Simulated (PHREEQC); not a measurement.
PHREEQC input (ion-association model, wateq4f.dat):

```
SOLUTION 1
  temp 59
  units mg/kgw
  pH 2.34
  pe 12.3
  Na 208
  K 28.1
  Ca 1270
  Mg 22.7
  Cl 1040
  S(6) 2720 as SO4
  Al 0.206
  Zn 34.1
END
```

Output (species under 1e-10 mol/kgw left out):

```
Initial solution 1.

-----------------------------Solution composition------------------------------

	Elements           Molality       Moles

	Al                7.635e-06   7.635e-06
	Ca                3.169e-02   3.169e-02
	Cl                2.933e-02   2.933e-02
	K                 7.186e-04   7.186e-04
	Mg                9.337e-04   9.337e-04
	Na                9.047e-03   9.047e-03
	S(6)              2.831e-02   2.831e-02
	Zn                5.216e-04   5.216e-04

----------------------------Description of solution----------------------------

                                       pH  =   2.340
                                       pe  =  12.300
                        Activity of water  =   0.998
                 Ionic strength (mol/kgw)  =   9.517e-02
                       Mass of water (kg)  =   1.000e+00
                 Total alkalinity (eq/kg)  =  -1.185e-02
                       Temperature (°C)  =  59.00
                  Electrical balance (eq)  =   1.956e-03
 Percent error, 100*(Cat-|An|)/(Cat+|An|)  =   1.62
                               Iterations  =   7
                                  Total H  = 1.110243e+02
                                  Total O  = 5.561947e+01

----------------------------Distribution of species----------------------------

                                               Log       Log       Log    mole V
   Species          Molality    Activity  Molality  Activity     Gamma  cm³/mol

   H+              5.587e-03   4.571e-03    -2.253    -2.340    -0.087      0.00
   H2O             5.551e+01   9.984e-01     1.744    -0.001     0.000     18.31
Al            7.635e-06
   AlSO4+          5.488e-06   4.213e-06    -5.261    -5.375    -0.115     (0)
   Al+3            1.271e-06   2.088e-07    -5.896    -6.680    -0.784     (0)
   Al(SO4)2-       8.588e-07   6.593e-07    -6.066    -6.181    -0.115     (0)
   AlOH+2          9.665e-09   3.576e-09    -8.015    -8.447    -0.432     (0)
   AlHSO4+2        7.454e-09   2.636e-09    -8.128    -8.579    -0.452     (0)
Ca            3.169e-02
   Ca+2            2.198e-02   8.206e-03    -1.658    -2.086    -0.428     (0)
   CaSO4           9.150e-03   9.353e-03    -2.039    -2.029     0.010     (0)
   CaHSO4+         5.599e-04   4.318e-04    -3.252    -3.365    -0.113     (0)
Cl            2.933e-02
   Cl-             2.930e-02   2.212e-02    -1.533    -1.655    -0.122     (0)
   ZnCl+           3.688e-05   2.804e-05    -4.433    -4.552    -0.119     (0)
   ZnCl2           7.184e-07   7.343e-07    -6.144    -6.134     0.010     (0)
   ZnCl3-          2.878e-08   2.188e-08    -7.541    -7.660    -0.119     (0)
   ZnCl4-2         8.580e-10   3.090e-10    -9.067    -9.510    -0.444     (0)
K             7.186e-04
   K+              6.846e-04   5.168e-04    -3.165    -3.287    -0.122     (0)
   KSO4-           3.406e-05   2.657e-05    -4.468    -4.576    -0.108     (0)
Mg            9.337e-04
   Mg+2            5.071e-04   1.973e-04    -3.295    -3.705    -0.410     (0)
   MgSO4           4.266e-04   4.361e-04    -3.370    -3.360     0.010     (0)
Na            9.047e-03
   Na+             8.819e-03   6.817e-03    -2.055    -2.166    -0.112     (0)
   NaSO4-          2.283e-04   1.781e-04    -3.641    -3.749    -0.108     (0)
S(6)          2.831e-02
   SO4-2           1.203e-02   4.295e-03    -1.920    -2.367    -0.447     (0)
   CaSO4           9.150e-03   9.353e-03    -2.039    -2.029     0.010     (0)
   HSO4-           5.700e-03   4.376e-03    -2.244    -2.359    -0.115     (0)
   CaHSO4+         5.599e-04   4.318e-04    -3.252    -3.365    -0.113     (0)
   MgSO4           4.266e-04   4.361e-04    -3.370    -3.360     0.010     (0)
   NaSO4-          2.283e-04   1.781e-04    -3.641    -3.749    -0.108     (0)
   ZnSO4           1.528e-04   1.562e-04    -3.816    -3.806     0.010     (0)
   KSO4-           3.406e-05   2.657e-05    -4.468    -4.576    -0.108     (0)
   Zn(SO4)2-2      1.219e-05   4.311e-06    -4.914    -5.365    -0.452     (0)
   AlSO4+          5.488e-06   4.213e-06    -5.261    -5.375    -0.115     (0)
   Al(SO4)2-       8.588e-07   6.593e-07    -6.066    -6.181    -0.115     (0)
   AlHSO4+2        7.454e-09   2.636e-09    -8.128    -8.579    -0.452     (0)
Zn            5.216e-04
   Zn+2            3.190e-04   1.226e-04    -3.496    -3.911    -0.415     (0)
   ZnSO4           1.528e-04   1.562e-04    -3.816    -3.806     0.010     (0)
   ZnCl+           3.688e-05   2.804e-05    -4.433    -4.552    -0.119     (0)
   Zn(SO4)2-2      1.219e-05   4.311e-06    -4.914    -5.365    -0.452     (0)
   ZnCl2           7.184e-07   7.343e-07    -6.144    -6.134     0.010     (0)
   ZnCl3-          2.878e-08   2.188e-08    -7.541    -7.660    -0.119     (0)
   ZnCl4-2         8.580e-10   3.090e-10    -9.067    -9.510    -0.444     (0)
   ZnOH+           3.856e-10   2.974e-10    -9.414    -9.527    -0.113     (0)

------------------------------Saturation indices-------------------------------

  Phase               SI** log IAP   log K(332 K,   1 atm)

  Al(OH)3(a)       -8.47      0.34    8.81  Al(OH)3
  AlumK           -10.08    -14.71   -4.63  KAl(SO4)2:12H2O
  Alunite          -8.86    -14.03   -5.17  KAl3(SO4)2(OH)6
  Basaluminite    -28.39     -5.69   22.70  Al4(OH)10SO4
  Bianchite        -4.51     -6.28   -1.78  ZnSO4:6H2O
  Boehmite         -6.13      0.34    6.47  AlOOH
  Brucite         -13.83      0.97   14.81  Mg(OH)2
  Diaspore         -4.69      0.34    5.03  AlOOH
  Epsomite         -4.15     -6.08   -1.93  MgSO4:7H2O
  Gibbsite         -6.06      0.34    6.40  Al(OH)3
  Goslarite        -4.57     -6.28   -1.71  ZnSO4:7H2O
  Gypsum            0.20     -4.45   -4.65  CaSO4:2H2O
  H2(g)           -29.28    -32.56   -3.28  H2
  H2O(g)           -0.72     -0.00    0.72  H2O
  Halite           -5.47     -3.82    1.65  NaCl
  Jurbanite        -3.48     -6.71   -3.23  AlOHSO4
  Mirabilite       -7.02     -6.71    0.31  Na2SO4:10H2O
  O2(g)           -14.35    -17.41   -3.06  O2
  Portlandite     -17.88      2.59   20.47  Ca(OH)2
  Thenardite       -6.48     -6.70   -0.22  Na2SO4
  Zincite(c)       -8.73      0.77    9.50  ZnO
  Zincosite        -7.85     -6.28    1.57  ZnSO4
  Zn(OH)2-a       -11.68      0.77   12.45  Zn(OH)2
  Zn(OH)2-b       -10.98      0.77   11.75  Zn(OH)2
  Zn(OH)2-c       -11.43      0.77   12.20  Zn(OH)2
  Zn(OH)2-e       -10.73      0.77   11.50  Zn(OH)2
  Zn(OH)2-g       -10.94      0.77   11.71  Zn(OH)2
  Zn2(OH)2SO4     -13.01     -5.51    7.50  Zn2(OH)2SO4
  Zn2(OH)3Cl      -17.66     -2.46   15.20  Zn2(OH)3Cl
  Zn3O(SO4)2      -26.16    -11.79   14.37  ZnO:2ZnSO4
  Zn4(OH)6SO4     -32.38     -3.98   28.40  Zn4(OH)6SO4
  Zn5(OH)8Cl2     -42.65     -4.15   38.50  Zn5(OH)8Cl2
  ZnCl2           -12.94     -7.22    5.72  ZnCl2
  ZnMetal         -51.51    -28.51   23.00  Zn
  ZnO(a)          -10.54      0.77   11.31  ZnO
  ZnSO4:H2O        -4.91     -6.28   -1.37  ZnSO4:H2O

**For a gas, SI = log10(fugacity). Fugacity = pressure * phi / 1 atm.
  For ideal gases, phi = 1.
```

This is a speciation only: nothing precipitates in the calculation. Saturation is exceeded, for instance for Gypsum; the values hold only as long as no solid forms. Away from 25 °C the constants follow the database's enthalpies or fits; those with neither stay at their 25 °C values. Rows of some solids may be left out of the saturation table. Solids whose constants lack an enthalpy keep their 25 °C log K in the table.
